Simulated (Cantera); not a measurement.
A Cantera script and what it prints.

```python
import numpy as np
import cantera as ct

gas_names = """
    C CCL CCL2 CCL3 CCL4 CH CHCL CHCL3 CH2 CH2CL2 CH3 CH3CL CH4 C2 C2CL2 C2CL4 C2CL6 C2H C2HCL
    C2H2,acetylene C2H2,vinylidene C2H3,vinyl C2H4 C2H5 C2H6 C3 C3H3,propargyl C3H4,allene C3H4,propyne
    C3H4,cyclo- C3H5,allyl C3H6,propylene C3H6,cyclo- C3H7,n-propyl C3H7,i-propyl C3H8 C4 C4H2
    C4H4,1,3-cyclo- C4H6,butadiene C4H6,2-butyne C4H6,cyclo- C4H8,1-butene C4H8,cis2-buten
    C4H8,tr2-butene C4H8,isobutene C4H8,cyclo- C4H9,n-butyl C4H9,i-butyl C4H9,s-butyl C4H9,t-butyl
    C4H10,isobutane C4H10,n-butane C5 C5H6,1,3cyclo- C5H8,cyclo- C5H10,1-pentene C5H10,cyclo-
    C5H11,pentyl C5H11,t-pentyl C5H12,n-pentane C5H12,i-pentane CH3C(CH3)2CH3 C6H2 C6H5,phenyl C6H6
    C6H10,cyclo- C6H12,1-hexene C6H12,cyclo- C6H13,n-hexyl C7H7,benzyl C7H8 C7H14,1-heptene
    C7H15,n-heptyl C7H16,n-heptane C8H8,styrene C8H10,ethylbenz C8H16,1-octene C8H17,n-octyl
    C8H18,isooctane C8H18,n-octane C9H19,n-nonyl C10H8,naphthale C10H21,n-decyl C12H9,o-bipheny
    C12H10,bipheny CL CL2 H HCL H2
""".split()
cond_names = """
    C(gr) C6H6(L) C7H8(L) C8H18(L),n-octa
""".split()


def load(file, names, dense=False):
    # The tables refer to 1 bar. Condensed volumes are neglected.
    table = {s.name: s for s in ct.Species.list_from_file(file)}
    out = []
    for n in names:
        d = dict(table[n].input_data)
        d["thermo"] = dict(d["thermo"], **{"reference-pressure": 1e5})
        if dense:
            d["equation-of-state"] = {"model": "constant-volume", "density": "1e6 g/cm^3"}
        out.append(ct.Species.from_dict(d))
    return out


gas = ct.Solution(thermo="ideal-gas", species=load("nasa_gas.yaml", gas_names))
cond = {s.name: ct.Solution(thermo="fixed-stoichiometry", species=[s], name=s.name)
        for s in load("nasa_condensed.yaml", cond_names, dense=True)}
atoms = {
    'CCl4': {'C': 1, 'CL': 4},
    'HCl': {'H': 1, 'CL': 1},
}
top_T = {'C(gr)': 4500}  # K; cautious upper limits of use, not melting points


def equilibrate(T, P, feed):
    n = {}
    for name, mol in feed.items():
        for a, k in atoms[name].items():
            n[a] = n.get(a, 0.0) + k * mol
    gas.TPX = T, P, n
    mass = sum(n.values()) * gas.mean_molecular_weight
    gas.equilibrate("TP")
    valid = [c for c in cond.values() if c.min_temp <= T <= top_T.get(c.name, c.max_temp)]
    mix = ct.Mixture([(gas, mass / gas.mean_molecular_weight)] + [(c, 0.0) for c in valid])
    mix.T, mix.P = T, P
    mix.equilibrate("TP", solver="vcs", rtol=1e-11, max_steps=5000)
    return mix


results = []
feed = {'CCl4': 1, 'HCl': 0.033}  # mol
for P in [1, 4.2, 18, 75, 320, 1300, 5600, 24000, 100000]:
    for T in [1300, 1500, 1700, 1900, 2100, 2300, 2500, 2700, 2900, 3100, 3300, 3500]:
        mix = equilibrate(T, P, feed)
        results.append((T, P, feed, dict(zip(mix.species_names, mix.species_moles))))

for T, P, feed, n in results:
    print(f"{T:7g} {P:10.4g}  " + (" + ".join(c for c in cond_names if n.get(c, 0) > 1e-12) or "gas only"))
```

Result:

```
   1300          1  C(gr)
   1500          1  C(gr)
   1700          1  C(gr)
   1900          1  C(gr)
   2100          1  C(gr)
   2300          1  C(gr)
   2500          1  C(gr)
   2700          1  gas only
   2900          1  gas only
   3100          1  gas only
   3300          1  gas only
   3500          1  gas only
   1300        4.2  C(gr)
   1500        4.2  C(gr)
   1700        4.2  C(gr)
   1900        4.2  C(gr)
   2100        4.2  C(gr)
   2300        4.2  C(gr)
   2500        4.2  C(gr)
   2700        4.2  gas only
   2900        4.2  gas only
   3100        4.2  gas only
   3300        4.2  gas only
   3500        4.2  gas only
   1300         18  C(gr)
   1500         18  C(gr)
   1700         18  C(gr)
   1900         18  C(gr)
   2100         18  C(gr)
   2300         18  C(gr)
   2500         18  C(gr)
   2700         18  C(gr)
   2900         18  gas only
   3100         18  gas only
   3300         18  gas only
   3500         18  gas only
   1300         75  C(gr)
   1500         75  C(gr)
   1700         75  C(gr)
   1900         75  C(gr)
   2100         75  C(gr)
   2300         75  C(gr)
   2500         75  C(gr)
   2700         75  C(gr)
   2900         75  gas only
   3100         75  gas only
   3300         75  gas only
   3500         75  gas only
   1300        320  C(gr)
   1500        320  C(gr)
   1700        320  C(gr)
   1900        320  C(gr)
   2100        320  C(gr)
   2300        320  C(gr)
   2500        320  C(gr)
   2700        320  C(gr)
   2900        320  C(gr)
   3100        320  gas only
   3300        320  gas only
   3500        320  gas only
   1300       1300  C(gr)
   1500       1300  C(gr)
   1700       1300  C(gr)
   1900       1300  C(gr)
   2100       1300  C(gr)
   2300       1300  C(gr)
   2500       1300  C(gr)
   2700       1300  C(gr)
   2900       1300  C(gr)
   3100       1300  gas only
   3300       1300  gas only
   3500       1300  gas only
   1300       5600  C(gr)
   1500       5600  C(gr)
   1700       5600  C(gr)
   1900       5600  C(gr)
   2100       5600  C(gr)
   2300       5600  C(gr)
   2500       5600  C(gr)
   2700       5600  C(gr)
   2900       5600  C(gr)
   3100       5600  C(gr)
   3300       5600  gas only
   3500       5600  gas only
   1300    2.4e+04  C(gr)
   1500    2.4e+04  C(gr)
   1700    2.4e+04  C(gr)
   1900    2.4e+04  C(gr)
   2100    2.4e+04  C(gr)
   2300    2.4e+04  C(gr)
   2500    2.4e+04  C(gr)
   2700    2.4e+04  C(gr)
   2900    2.4e+04  C(gr)
   3100    2.4e+04  C(gr)
   3300    2.4e+04  C(gr)
   3500    2.4e+04  gas only
   1300      1e+05  C(gr)
   1500      1e+05  C(gr)
   1700      1e+05  C(gr)
   1900      1e+05  C(gr)
   2100      1e+05  C(gr)
   2300      1e+05  C(gr)
   2500      1e+05  C(gr)
   2700      1e+05  C(gr)
   2900      1e+05  C(gr)
   3100      1e+05  C(gr)
   3300      1e+05  C(gr)
   3500      1e+05  C(gr)
```

Equilibrium computed with Cantera from the NASA thermochemical tables; the gas is ideal and each condensed phase is pure.
